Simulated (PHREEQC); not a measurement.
Part of a PHREEQC output (ion-association model, wateq4f.dat) (species under 1e-09 mol/kgw left out):

```
Initial solution 1.

-----------------------------Solution composition------------------------------

	Elements           Molality       Moles

	Mg                1.900e-01   1.900e-01
	Mn(2)             1.580e-03   1.580e-03
	S(6)              2.406e-01   2.406e-01

----------------------------Description of solution----------------------------

                                       pH  =   1.568      Charge balance
                                       pe  =   4.000
                        Activity of water  =   0.994
                 Ionic strength (mol/kgw)  =   3.975e-01
                       Mass of water (kg)  =   1.000e+00
                 Total alkalinity (eq/kg)  =  -9.800e-02
                       Temperature (°C)  =  20.00
                  Electrical balance (eq)  =  -1.920e-12
 Percent error, 100*(Cat-|An|)/(Cat+|An|)  =  -0.00
                               Iterations  =  10
                                  Total H  = 1.111104e+02
                                  Total O  = 5.646854e+01

----------------------------Distribution of species----------------------------

                                               Log       Log       Log    mole V
   Species          Molality    Activity  Molality  Activity     Gamma  cm³/mol

   H+              3.498e-02   2.706e-02    -1.456    -1.568    -0.112      0.00
   H2O             5.551e+01   9.937e-01     1.744    -0.003     0.000     18.05
Mg            1.900e-01
   MgSO4           9.678e-02   1.061e-01    -1.014    -0.974     0.040     (0)
   Mg+2            9.322e-02   2.831e-02    -1.030    -1.548    -0.518     (0)
Mn(2)         1.580e-03
   Mn+2            9.171e-04   2.471e-04    -3.038    -3.607    -0.570     (0)
   MnSO4           6.629e-04   7.265e-04    -3.179    -3.139     0.040     (0)
S(6)          2.406e-01
   MgSO4           9.678e-02   1.061e-01    -1.014    -0.974     0.040     (0)
   SO4-2           8.012e-02   1.822e-02    -1.096    -1.740    -0.643     (0)
   HSO4-           6.302e-02   4.307e-02    -1.201    -1.366    -0.165     (0)
   MnSO4           6.629e-04   7.265e-04    -3.179    -3.139     0.040     (0)

------------------------------Saturation indices-------------------------------

  Phase               SI** log IAP   log K(293 K,   1 atm)

  Birnessite      -32.94     10.66   43.60  MnO2
  Brucite         -15.60      1.58   17.18  Mg(OH)2
  Epsomite         -1.13     -3.31   -2.18  MgSO4:7H2O
  H2(g)           -11.14    -14.26   -3.13  H2
  H2O(g)           -1.64     -0.00    1.64  H2O
  Hausmannite     -52.58      9.71   62.29  Mn3O4
  Manganite       -20.25      5.09   25.34  MnOOH
  MnSO4            -8.21     -5.35    2.86  MnSO4
  Nsutite         -31.91     10.66   42.56  MnO2
  O2(g)           -62.65    -65.50   -2.85  O2
  Pyrochroite     -15.68     -0.48   15.20  Mn(OH)2
  Pyrolusite      -31.54     10.66   42.19  MnO2

**For a gas, SI = log10(fugacity). Fugacity = pressure * phi / 1 atm.
  For ideal gases, phi = 1.
```

**Question.** What share of the S does its main species hold, and what mean charge does dissolved S carry?

**Answer.** MgSO4 holds 40 % of the S; over all its species the charge per S is -0.93.

This is a speciation only: nothing precipitates in the calculation. Rows of some solids may be left out of the saturation table. The pe isn't typed and stays at its default of 4, so the indices of metals, sulfur and redox gases mean little.
